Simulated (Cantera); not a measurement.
**Dilute partial oxidation**

An isothermal, constant-pressure homogeneous reactor starts with C2H4 : O2 : N2 = 0.025 : 0.0021 : 1 (molar parts), equivalence ratio 36, at 1275 K and 1.00 atm.

Computed with Cantera and GRI-Mech 3.0 (53 species, 325 reactions). GRI-Mech 3.0 was tuned for natural gas; its chemistry of ethylene as a main component is partial and can be far from experiment. GRI-Mech 3.0 stops at C3 and has no aromatics, soot or wall deposition, so with more carbon than oxygen in the feed, carbon stays in small species such as C2H2 where larger ones or solid carbon would form.

```tsv
t (s)	x C2H4	x O2	x H2O2	x H2	x CH2O	x CH2CO
5.00e-5	0.0243	0.00204	<1e-12	1.19e-7	3.76e-11	8.20e-11
0.000293	0.0243	0.00204	<1e-12	8.75e-7	2.39e-8	5.31e-8
0.00172	0.0201	0.000784	2.07e-8	0.00354	0.000115	0.000484
0.0101	0.0153	0.000130	1.10e-9	0.00809	1.69e-5	0.000305
0.0592	0.0101	1.48e-5	9.81e-11	0.0129	1.11e-6	6.35e-5
0.347	0.00502	9.06e-7	3.35e-12	0.0178	3.85e-8	1.80e-6
2.04	0.00186	2.68e-9	<1e-12	0.0207	1.56e-10	6.71e-8
11.9	0.00163	<1e-12	<1e-12	0.0207	8.36e-11	6.41e-8
70.0	0.00153	<1e-12	<1e-12	0.0197	9.18e-11	5.88e-8
```
x: mole fraction; the columns are a selection and need not sum to one.

Equilibrium at this temperature and pressure: C2H4 0.000459, O2 <1e-12, H2O2 <1e-12, H2 0.0204, CH2O 3.92e-11, CH2CO 1.44e-9 (gas phase only).
